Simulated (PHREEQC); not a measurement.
Synthetic water in mg/L, 6.9 °C, pH 3.91, pe 12.8: Na 69.4; K 53.4; Ca 126; Mg 99.7; Cl 242; S(6) as SO4 624; Sr 39.3; Li 0.0653.

Valence states are taken as typed.

Computed with PHREEQC (ion-association model, phreeqc.dat).

Each row changes one thing in this solution. Precipitation was switched off in this run.

```
case                                                ionic strength (mol/kgw)  SO4-2 (mol/kgw)  Mg+2 (mol/kgw)  Ca+2 (mol/kgw)  MgSO4 (mol/kgw)  CaSO4 (mol/kgw)  SI of Gypsum (CaSO4:2H2O)
--------------------------------------------------  ------------------------  ---------------  --------------  --------------  ---------------  ---------------  -------------------------
as made                                                               0.0283          0.00501         0.00337         0.00256         0.000734         0.000591                      -0.82
Mg from 99.7 to 49.9 mg/L                                             0.0253          0.00528         0.00166         0.00250         0.000400         0.000643                      -0.78
temperature from 6.9 to 75 °C at the same typed pH                    0.0236          0.00378         0.00233         0.00249          0.00178         0.000651                      -0.86
all concentrations times 4 at the same typed pH                        0.102           0.0170          0.0120         0.00910          0.00450          0.00353                      -0.03
```

Some of these states are supersaturated (in Celestite, for instance). At this temperature some constants are extrapolated from 25 °C, and those without enthalpy data are left unchanged.
